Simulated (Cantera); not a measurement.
An adiabatic, constant-pressure homogeneous reactor starts with C₂H₄ : O₂ : N₂ = 1 : 3.3 : 12.4 (molar parts), at 1300 K and 17.8 atm.

Model: GRI-Mech 3.0 (53 species, 325 reactions), integrated in Cantera. GRI-Mech 3.0 was tuned for natural gas; its chemistry of ethylene as a main component is partial and can be far from experiment. The pressure lies above the range GRI-Mech 3.0 was tuned for (to about 10 atm).

Predict: time of steepest temperature rise; temperature at 0.300 s; equilibrium temperature; x(O₂) at 0.300 s; x(N₂O) at 0.300 s; x(H₂) at 0.300 s; x(NO) at 0.300 s; x(H₂O) at 0.300 s.


```json
{
 "time_of_steepest_temperature_rise": "0.122 ms",
 "temperature at 0.300 s": "2894 K",
 "equilibrium_temperature": "2894 K",
 "x(O₂) at 0.300 s": "0.0241 (gas-phase equilibrium 0.0241)",
 "x(N₂O) at 0.300 s": "3.09e-6 (gas-phase equilibrium 3.09e-6)",
 "x(H₂) at 0.300 s": "0.00498 (gas-phase equilibrium 0.00498)",
 "x(NO) at 0.300 s": "0.0136 (gas-phase equilibrium 0.0136)",
 "x(H₂O) at 0.300 s": "0.105 (gas-phase equilibrium 0.105)"
}
```
